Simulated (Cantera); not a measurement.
## Adiabatic ignition

An adiabatic, constant-pressure homogeneous reactor starts with C2H4 : O2 : N2 = 1 : 7.32 : 27.5 (molar parts), equivalence ratio 0.41, at 1073 K and 0.987 atm.

Computed with Cantera and GRI-Mech 3.0 (53 species, 325 reactions). GRI-Mech 3.0 was tuned for natural gas; its chemistry of ethylene as a main component is partial and can be far from experiment.

| t (s) | T (K) | x C2H4 | x O2 | x HCO | x NO2 | x C2H2 |
|---|---|---|---|---|---|---|
| 5.00e-6 | 1073 | 0.0279 | 0.204 | <1e-12 | <1e-12 | 2.97e-11 |
| 1.49e-5 | 1073 | 0.0279 | 0.204 | <1e-12 | <1e-12 | 8.81e-11 |
| 4.41e-5 | 1073 | 0.0279 | 0.204 | <1e-12 | <1e-12 | 2.62e-10 |
| 0.000131 | 1073 | 0.0279 | 0.204 | <1e-12 | <1e-12 | 7.77e-10 |
| 0.000389 | 1073 | 0.0279 | 0.204 | <1e-12 | <1e-12 | 2.31e-9 |
| 0.00116 | 1073 | 0.0279 | 0.204 | <1e-12 | <1e-12 | 6.86e-9 |
| 0.00343 | 1073 | 0.0279 | 0.204 | <1e-12 | <1e-12 | 2.04e-8 |
| 0.0102 | 2030 | <1e-12 | 0.120 | 5.00e-11 | 2.88e-8 | <1e-12 |
| 0.0303 | 2055 | <1e-12 | 0.120 | 2.06e-12 | 1.26e-7 | <1e-12 |
| 0.0899 | 2055 | <1e-12 | 0.120 | 2.05e-12 | 3.76e-7 | <1e-12 |
| 0.267 | 2053 | <1e-12 | 0.120 | 2.01e-12 | 1.09e-6 | <1e-12 |
| 0.793 | 2050 | <1e-12 | 0.119 | 1.91e-12 | 2.91e-6 | <1e-12 |
| 2.36 | 2044 | <1e-12 | 0.118 | 1.76e-12 | 5.97e-6 | <1e-12 |
| 7.00 | 2042 | <1e-12 | 0.117 | 1.69e-12 | 7.53e-6 | <1e-12 |
x: mole fraction; the columns are a selection and need not sum to one.

| Quantity | Value |
|---|---|
| time of steepest temperature rise | 9.36 ms |
| temperature at 7.00 s | 2042 K |
| equilibrium temperature | 2041 K |
| x(C2H4) at 7.00 s | <1e-12 (gas-phase equilibrium <1e-12) |
| x(O2) at 7.00 s | 0.117 (gas-phase equilibrium 0.117) |
| x(HCO) at 7.00 s | 1.69e-12 (gas-phase equilibrium 1.69e-12) |
